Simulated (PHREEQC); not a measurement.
0.049 mol of Quartz (SiO2) reacts with 1 kg of water holding 0.00098 mol/kgw KCl at 60 °C by the database's rate law, with 5.9 m² per mol, salt factor 1. Oxygen alone is held at its pressure in air (log pO2 = -0.68). CO2 from the air is kept out. No other solid was allowed to form.

Computed with PHREEQC (ion-association model, phreeqc.dat).

| time (s) | pH | dissolved Si (mol/kgw) | SI of Quartz |
|---|---|---|---|
| 500000 | 6.51 | 1.33e-7 | -3.36 |
| 792000 | 6.51 | 2.11e-7 | -3.16 |
| 1260000 | 6.51 | 3.35e-7 | -2.96 |
| 1990000 | 6.51 | 5.29e-7 | -2.76 |
| 5000000 | 6.51 | 1.33e-6 | -2.36 |
| 7920000 | 6.51 | 2.10e-6 | -2.16 |
| 1.26e7 | 6.50 | 3.33e-6 | -1.96 |
| 1.99e7 | 6.50 | 5.25e-6 | -1.76 |
| 3.15e7 | 6.50 | 8.27e-6 | -1.56 |
| 5.00e7 | 6.50 | 1.30e-5 | -1.37 |
| 1.26e8 | 6.48 | 3.17e-5 | -0.98 |
| 1.99e8 | 6.47 | 4.86e-5 | -0.79 |
| 3.15e8 | 6.45 | 7.32e-5 | -0.62 |
| 5.00e8 | 6.43 | 0.000108 | -0.45 |

At this temperature some constants are extrapolated from 25 °C, and those without enthalpy data are left unchanged.
